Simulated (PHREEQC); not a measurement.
Solution (25 °C): 0.16 mol (NH4)2SiF6 per kg of water. Closed to the air; pH follows from the charge balance.

Computed with PHREEQC (ion-association model, phreeqc.dat).

Question: Give the saturation index SI = log(IAP/K) of Quartz (SiO2), SiO2(a) (SiO2), Chalcedony (SiO2), before anything precipitates. Which could form?

Answer: Quartz +0.96; SiO2(a) -0.30; Chalcedony +0.54. Supersaturated: Quartz, Chalcedony. (pH 3.04.)

SiF6-2 is the database's only silicon fluoride.
